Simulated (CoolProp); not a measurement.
A single-stage vapour-compression cycle with the fluid: evaporating at 206.15 K (dew point), condensing at 256.15 K (bubble point), superheat 5 K, subcooling 8 K, compressor efficiency 0.7, no pressure losses. The same conditions are run with several fluids, on thermodynamics alone (safety and materials aside).

Model: reference Helmholtz-energy equation of state of each fluid (CH3F (R41): Lemmon 2006; R1123: Akasaka 2020; propane: Lemmon 2009; hydrogen chloride: Thol 2018; fluoroethane (R161): Wu 2012; carbonyl sulfide: Lemmon 2006), in CoolProp.

```csv
fluid,cooling COP,pressure ratio,discharge temperature (K),refrigerating effect (kJ/kg),volumetric capacity (kJ/m³)
CH3F (R41),2.30,6.85,[?],386,1440
R1123,[?],[?],[?],178,636
propane,2.51,9.36,310.8,[?],269
hydrogen chloride,2.25,6.34,411.2,355,1980
fluoroethane (R161),2.47,11.4,343.7,[?],218
carbonyl sulfide,2.41,8.76,379.5,273,409
```

What belongs in the gaps?


- CH3F (R41), discharge temperature (K): 367.7
- R1123, cooling COP: 2.43
- R1123, pressure ratio: 8.55
- R1123, discharge temperature (K): 312.2
- propane, refrigerating effect (kJ/kg): 363
- fluoroethane (R161), refrigerating effect (kJ/kg): 378
